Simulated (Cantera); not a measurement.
Ti(NMe₂)₄ + H₂O + H₂ (titanium nitride, carbide and oxide coatings)

Input: 1 mol Ti(NMe₂)₄, 9.4 mol H₂O, a varied amount of H₂, equilibrated at 0.00940 bar.

These are equilibrium values from Cantera (NASA tables, ideal gas, pure condensed phases), not measurements of a reactor. Candidate condensed phases: C, C₆H₆, C₇H₈, C₈H₁₈, H₂O, Ti, TiC, TiN, TiO, TiO₂, Ti₂O₃, Ti₃O₅, Ti₄O₇; 139 gas species. The feed counts by its element totals alone. Mutual solubility and eutectic melting of coexisting phases are not modelled. TiN: taken at fixed stoichiometry. Condensed phases not in the tables: Magnéli phases beyond Ti₄O₇. Rates play no part.

**Question.** Map the stable condensed phases over T = 1073, 1098, 1123, 1148, 1173, 1198, 1223, 1248, 1273, 1298, 1323, 1348 K and n(H₂) in mol = 4.2, 8.7, 13, 18, 22, 27, 31, 36.

**Answer.** 
```
T in K \ n(H₂) in mol
         4.2 8.7  13  18  22  27  31  36
   1348    A   A   A   A   A   A   A   B
   1323    A   A   A   A   A   A   A   A
   1298    A   A   A   A   A   A   A   A
   1273    A   A   A   A   A   A   A   A
   1248    A   A   A   A   A   A   A   A
   1223    A   A   A   A   A   A   A   A
   1198    A   A   A   A   A   A   A   A
   1173    A   A   A   A   A   A   A   A
   1148    C   C   D   A   A   A   A   A
   1123    C   C   C   C   C   C   C   C
   1098    C   C   C   C   C   C   C   C
   1073    E   E   C   C   C   C   C   C
```
A: TiN + Ti₃O₅; B: TiN + Ti₂O₃ + Ti₃O₅; C: C + Ti₄O₇; D: C + Ti₃O₅; E: C + TiO₂.
